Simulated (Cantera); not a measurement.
A perfectly stirred reactor is fed with 4.94 % C₂H₄, 20.0 % O₂, 75.1 % N₂, equivalence ratio 0.74, at 500000 Pa; it is adiabatic with a 500 K inlet, and is followed from long to short residence time, starting on the burning branch (τ in s: 0.047, 0.023, 0.011, 0.0057, 0.0028, 0.0014, 0.00068, 0.00034, 0.00017, 8.3e-05, 4.1e-05, 2e-05, 1e-05).

Detailed kinetics in Cantera: GRI-Mech 3.0 (53 species, 325 reactions). GRI-Mech 3.0 was tuned for natural gas; its chemistry of ethylene as a main component is partial and can be far from experiment.

One state of this run: T (K) = 2201; x C₂H₄ = 1.13e-5; x O₂ = 0.0524; x CO = 0.00351; x N₂O = 1.21e-6; x CO₂ = 0.0949. x: mole fraction; the columns are a selection and need not sum to one.

Task: Which value of τ (s) does it belong to?
A) 4.1e-5
B) 0.00068
C) 0.0028
D) 2.0e-5

Result: C, 0.0028
